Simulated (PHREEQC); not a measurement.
PHREEQC input (ion-association model, phreeqc.dat):

```
SOLUTION_MASTER_SPECIES
  Tma  Tma+  0  Tma  74.145  # tetramethylammonium, taken as a free cation
SOLUTION_SPECIES
  Tma+ = Tma+
    -log_k 0
    -gamma 4.0 0
SOLUTION 1
  temp 20
  units mol/kgw
  pH 7 charge
  F 0.679
  Tma 0.019
  P 0.001
END
```

Output (species under 1e-10 mol/kgw left out):

```
Initial solution 1.

-----------------------------Solution composition------------------------------

	Elements           Molality       Moles

	F                 6.790e-01   6.790e-01
	P                 1.000e-03   1.000e-03
	Tma               1.900e-02   1.900e-02

----------------------------Description of solution----------------------------

                                       pH  =   1.511      Charge balance
                                       pe  =   4.000
    Specific Conductance (µS/cm,  20°C)  = 10494
                        Density (g/cm³)  =   1.00518
                               Volume (L)  =   1.00984
                        Activity of water  =   0.988
                 Ionic strength (mol/kgw)  =   5.523e-02
                       Mass of water (kg)  =   1.000e+00
                 Total alkalinity (eq/kg)  =  -6.610e-01
                       Temperature (°C)  =  20.00
                  Electrical balance (eq)  =  -1.731e-11
 Percent error, 100*(Cat-|An|)/(Cat+|An|)  =  -0.00
                               Iterations  =   9
                                  Total H  = 1.116754e+02
                                  Total O  = 5.551022e+01

----------------------------Distribution of species----------------------------

                                               Log       Log       Log    mole V
   Species          Molality    Activity  Molality  Activity     Gamma  cm³/mol

   H+              3.623e-02   3.082e-02    -1.441    -1.511    -0.070      0.00
   H2O             5.551e+01   9.881e-01     1.744    -0.005     0.000     18.05
F             6.790e-01
   HF              5.864e-01   5.939e-01    -0.232    -0.226     0.006     12.26
   HF2-            3.758e-02   3.070e-02    -1.425    -1.513    -0.088     21.99
   F-              1.743e-02   1.405e-02    -1.759    -1.852    -0.094     -1.20
P             1.000e-03
   H3PO4           7.766e-04   7.865e-04    -3.110    -3.104     0.006     47.12
   H2PO4-          2.234e-04   1.842e-04    -3.651    -3.735    -0.084     33.56
   HPO4-2          7.948e-10   3.606e-10    -9.100    -9.443    -0.343      7.59
Tma           1.900e-02
   Tma+            1.900e-02   1.541e-02    -1.721    -1.812    -0.091     (0)

------------------------------Saturation indices-------------------------------

  Phase               SI** log IAP   log K(293 K,   1 atm)

  H2(g)           -11.06    -14.15   -3.09  H2
  H2O(g)           -1.64     -0.01    1.63  H2O
  O2(g)           -62.88    -65.73   -2.85  O2

**For a gas, SI = log10(fugacity). Fugacity = pressure * phi / 1 atm.
  For ideal gases, phi = 1.
```

This is a speciation only: nothing precipitates in the calculation. (CH3)4N+ isn't in the database: it is added as a free cation with an ion size of 4 Å. Rows of some solids may be left out of the saturation table. The pe isn't typed and stays at its default of 4, so the indices of metals, sulfur and redox gases mean little. The printed conductance leaves out ions that have no diffusion coefficient in the database.
